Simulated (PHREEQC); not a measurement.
PHREEQC input (ion-association model, wateq4f.dat):

```
SOLUTION 1
  temp 20
  units mmol/kgw
  pH 7 charge
  N(5) 13
  Cl 83.2
  Ca 41
  K 1.2
END
```

Output:

```
Initial solution 1.

-----------------------------Solution composition------------------------------

	Elements           Molality       Moles

	Ca                4.100e-02   4.100e-02
	Cl                8.320e-02   8.320e-02
	K                 1.200e-03   1.200e-03
	N(5)              1.300e-02   1.300e-02

----------------------------Description of solution----------------------------

                                       pH  =   1.976      Charge balance
                                       pe  =   4.000
                        Activity of water  =   0.997
                 Ionic strength (mol/kgw)  =   1.372e-01
                       Mass of water (kg)  =   1.000e+00
                 Total alkalinity (eq/kg)  =  -1.300e-02
                       Temperature (°C)  =  20.00
                  Electrical balance (eq)  =   2.561e-11
 Percent error, 100*(Cat-|An|)/(Cat+|An|)  =   0.00
                               Iterations  =   9
                                  Total H  = 1.110254e+02
                                  Total O  = 5.554522e+01

----------------------------Distribution of species----------------------------

                                               Log       Log       Log    mole V
   Species          Molality    Activity  Molality  Activity     Gamma  cm³/mol

   H+              1.300e-02   1.058e-02    -1.886    -1.976    -0.090      0.00
   OH-             8.665e-13   6.402e-13   -12.062   -12.194    -0.131     (0)
   H2O             5.551e+01   9.974e-01     1.744    -0.001     0.000     18.05
Ca            4.100e-02
   Ca+2            4.100e-02   1.476e-02    -1.387    -1.831    -0.444     (0)
   CaOH+           2.965e-13   2.310e-13   -12.528   -12.636    -0.108     (0)
Cl            8.320e-02
   Cl-             8.320e-02   6.176e-02    -1.080    -1.209    -0.129     (0)
H(0)          1.615e-15
   H2              8.074e-16   8.333e-16   -15.093   -15.079     0.014     (0)
K             1.200e-03
   K+              1.200e-03   8.908e-04    -2.921    -3.050    -0.129     (0)
N(5)          1.300e-02
   NO3-            1.300e-02   9.476e-03    -1.886    -2.023    -0.137     (0)
O(0)          0.000e+00
   O2              0.000e+00   0.000e+00   -63.879   -63.865     0.014     (0)

------------------------------Saturation indices-------------------------------

  Phase               SI** log IAP   log K(293 K,   1 atm)

  H2(g)           -11.95    -15.08   -3.13  H2
  H2O(g)           -1.64     -0.00    1.64  H2O
  O2(g)           -61.01    -63.87   -2.85  O2
  Portlandite     -21.07      2.12   23.19  Ca(OH)2

**For a gas, SI = log10(fugacity). Fugacity = pressure * phi / 1 atm.
  For ideal gases, phi = 1.
```

No solid was allowed to form. Rows of some solids may be left out of the saturation table. The pe isn't typed and stays at its default of 4, so the indices of metals, sulfur and redox gases mean little.
